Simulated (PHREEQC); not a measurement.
PHREEQC input (Pitzer model, pitzer.dat):

```
SOLUTION 1
  temp 10
  units mol/kgw
  pH 7 charge
  Cl 1.26
  S(6) 0.45
  K 0.9
  Na 0.44
END
```

Output (species under 1e-10 mol/kgw left out):

```
Initial solution 1.

-----------------------------Solution composition------------------------------

	Elements           Molality       Moles

	Cl                1.260e+00   1.260e+00
	K                 9.000e-01   9.000e-01
	Na                4.400e-01   4.400e-01
	S(6)              4.500e-01   4.500e-01

----------------------------Description of solution----------------------------

                                       pH  =   0.228      Charge balance
                                       pe  =   4.000
    Specific Conductance (µS/cm,  10°C)  = 144389
                        Density (g/cm³)  =   1.08294
                               Volume (L)  =   1.04718
                        Activity of water  =   0.941
                 Ionic strength (mol/kgw)  =   2.016e+00
                       Mass of water (kg)  =   1.000e+00
                 Total alkalinity (eq/kg)  =  -8.200e-01
                       Temperature (°C)  =  10.00
                  Electrical balance (eq)  =  -3.302e-10
 Percent error, 100*(Cat-|An|)/(Cat+|An|)  =  -0.00
                               Iterations  =  20
                         Gamma iterations  =   5
                      Osmotic coefficient  =   0.93996
                         Density of water  =   0.99970
                                  Total H  = 1.118324e+02
                                  Total O  = 5.730622e+01

----------------------------Distribution of species----------------------------

                                                    MacInnes  MacInnes
                                MacInnes       Log       Log       Log    mole V
   Species          Molality    Activity  Molality  Activity     Gamma  cm³/mol

   H+              5.232e-01   5.919e-01    -0.281    -0.228     0.054      0.00
   H2O             5.551e+01   9.413e-01     1.744    -0.026     0.000     18.02
Cl            1.260e+00
   Cl-             1.260e+00   7.040e-01     0.100    -0.152    -0.253     18.58
K             9.000e-01
   K+              9.000e-01   5.534e-01    -0.046    -0.257    -0.211      9.90
Na            4.400e-01
   Na+             4.400e-01   3.217e-01    -0.357    -0.493    -0.136     -0.55
S(6)          4.500e-01
   HSO4-           2.968e-01   1.615e-01    -0.528    -0.792    -0.264     39.98
   SO4-2           1.532e-01   4.297e-03    -0.815    -2.367    -1.552     19.18

------------------------------Saturation indices-------------------------------

  Phase               SI** log IAP   log K(283 K,   1 atm)

  Arcanite         -0.77     -2.88   -2.11  K2SO4
  Glaserite        -1.96     -6.00   -4.04  NaK3(SO4)2
  H2O(g)           -1.94     -0.03    1.91  H2O
  Halite           -2.19     -0.65    1.54  NaCl
  Mirabilite       -1.65     -3.61   -1.97  Na2SO4:10H2O
  Misenite         -9.18    -19.99  -10.81  K8H6(SO4)7
  Sylvite          -1.12     -0.41    0.71  KCl
  Thenardite       -3.12     -3.35   -0.23  Na2SO4

**For a gas, SI = log10(fugacity). Fugacity = pressure * phi / 1 atm.
  For ideal gases, phi = 1.
```

This is a speciation only: nothing precipitates in the calculation. In brines, pH and single-ion activities rest on the MacInnes convention. Away from 25 °C the constants follow the database's enthalpies or fits; those with neither stay at their 25 °C values. Rows of some solids may be left out of the saturation table. The pe isn't typed and stays at its default of 4, so the indices of metals, sulfur and redox gases mean little. Solids whose constants lack an enthalpy keep their 25 °C log K in the table.
